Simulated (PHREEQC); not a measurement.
0.046 mol of Quartz (SiO2) reacts with 1 kg of water at 80 °C by the database's rate law, with 0.49 m² per mol, salt factor 1. O2 is buffered at 0.21 atm. No CO2 enters from the air. Precipitation was switched off in this run.

Base run: PHREEQC, ion-association model, phreeqc.dat. Each further column changes one thing. The table gives dissolved Si (mol/kgw).

```csv
time (s),base,surface area ten times larger,temperature from 80 to 95 °C
6250000,8.16e-7,8.10e-6,2.84e-6
1.88e7,2.44e-6,2.39e-5,8.49e-6
3.12e7,4.07e-6,3.92e-5,1.41e-5
4.38e7,5.68e-6,5.40e-5,1.96e-5
6.25e7,8.10e-6,7.54e-5,2.79e-5
7.50e7,9.70e-6,8.90e-5,3.33e-5
8.75e7,1.13e-5,0.000102,3.87e-5
1.00e8,1.29e-5,0.000115,4.41e-5
```

Constants without temperature data keep their 25 °C values here.
